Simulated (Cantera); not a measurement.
A closed system holds: 1 mol NiS, a varied amount of H2, equilibrated at 1.90 bar.

Method: chemical equilibrium by Gibbs-energy minimisation in Cantera with the NASA 1993 tables (ideal gas, pure condensed phases). Candidate condensed phases: Ni, NiS, NiS2, Ni3S2, Ni3S4, S; 9 gas species. Metal and sulfide melt together well below either melting point, which pure phases cannot show. Mutual solubility and eutectic melting of coexisting phases are not modelled. The numbers say what is thermodynamically allowed, not how fast it happens.

### Question
What condenses at these points (T in °C, n(H2) in mol): (802, 42); (777, 96); (602, 96); (677, 190); (752, 200)?

### Answer
```json
[
 {"T (°C)": "802", "n(H2) in mol": "42", "condensed phases": "Ni3S2", "Ni condensed (%)": "100.0"},
 {"T (°C)": "777", "n(H2) in mol": "96", "condensed phases": "Ni + Ni3S2", "Ni condensed (%)": "100.0"},
 {"T (°C)": "602", "n(H2) in mol": "96", "condensed phases": "Ni3S2", "Ni condensed (%)": "100.0"},
 {"T (°C)": "677", "n(H2) in mol": "190", "condensed phases": "Ni + Ni3S2", "Ni condensed (%)": "100.0"},
 {"T (°C)": "752", "n(H2) in mol": "200", "condensed phases": "Ni + Ni3S2", "Ni condensed (%)": "100.0"}
]
```
